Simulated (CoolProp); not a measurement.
The fluid at 293.15 K and 0.694 MPa flows at 0.45 m/s in a round tube of 1 mm bore and 1.5 µm roughness, fully developed (64/Re and Nu = 3.66 if laminar; Colebrook and Gnielinski if turbulent). The same conditions are run with several fluids, on thermodynamics alone (safety and materials aside).

Values from CoolProp's reference Helmholtz-energy equation of state of each fluid (dry air: Lemmon 2000; nitrogen: Span 2000; CF4 (R14): Platzer 1990; CHF3 (R23): Penoncello 2003; normal hydrogen: Leachman 2009). The equations of Platzer and Polt are older, rougher fits. Blends and air are pseudo-pure fits.

| fluid | Reynolds number | Darcy friction factor | pressure drop (Pa/m) | heat-transfer coefficient (W/(m² K)) | mass flow (kg/h) |
|---|---|---|---|---|---|
| dry air | 203 | … | 263 | 95.4 | 0.0105 |
| nitrogen | 204 | 0.314 | 254 | 94.0 | 0.0102 |
| CF4 (R14) | 670 | 0.0956 | 249 | 58.0 | 0.0328 |
| CHF3 (R23) | 647 | 0.0989 | 212 | … | … |
| normal hydrogen | 29.2 | … | … | 674 | 0.000727 |

Problem. Some entries are withheld; supply them.

Solution. 
- dry air, Darcy friction factor: 0.315
- CHF3 (R23), heat-transfer coefficient (W/(m² K)): 52.0
- CHF3 (R23), mass flow (kg/h): 0.0269
- normal hydrogen, Darcy friction factor: 2.19
- normal hydrogen, pressure drop (Pa/m): 127

Transport values come from each fluid's own correlations; those of CF4 (R14) are estimates that may be off by 10 % or more.
